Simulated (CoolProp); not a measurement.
A single-stage vapour-compression cycle with the fluid: evaporating at 321.15 K (dew point), condensing at 348.15 K (bubble point), superheat 10 K, subcooling 2 K, compressor efficiency 0.9, no pressure losses. The same conditions are run with several fluids, on thermodynamics alone (safety and materials aside).

Computed with CoolProp (reference Helmholtz-energy equation of state of each fluid (hexamethyldisiloxane (MM): Thol 2016; c-C4F8 (RC318): Platzer 1990; R236EA: Rui 2013; R141b: Lemmon 2006; isopentane: Lemmon 2006; chlorine: Thol 2021)). The equations of Platzer and Polt are older, rougher fits.

```
fluid                      cooling COP  pressure ratio  discharge temperature (K)  refrigerating effect (kJ/kg)  volumetric capacity (kJ/m³)
-------------------------  -----------  --------------  -------------------------  ----------------------------  ---------------------------
hexamethyldisiloxane (MM)          ___            2.80                      348.1                           184                          ___
c-C4F8 (RC318)                    8.52             ___                        ___                          71.4                         3730
R236EA                            9.25            2.07                      352.3                           119                         3150
R141b                             9.88            2.16                      358.8                           193                          ___
isopentane                        9.66            2.09                      350.9                           ___                         1530
chlorine                           ___            1.78                        ___                           208                         8590
```

**Question.** Some entries are withheld; supply them.

**Answer.** 
- hexamethyldisiloxane (MM), cooling COP: 9.60
- hexamethyldisiloxane (MM), volumetric capacity (kJ/m³): 178
- c-C4F8 (RC318), pressure ratio: 1.95
- c-C4F8 (RC318), discharge temperature (K): 349.4
- R141b, volumetric capacity (kJ/m³): 1480
- isopentane, refrigerating effect (kJ/kg): 284
- chlorine, cooling COP: 9.12
- chlorine, discharge temperature (K): 386.4

The compression ends wet for: hexamethyldisiloxane (MM).
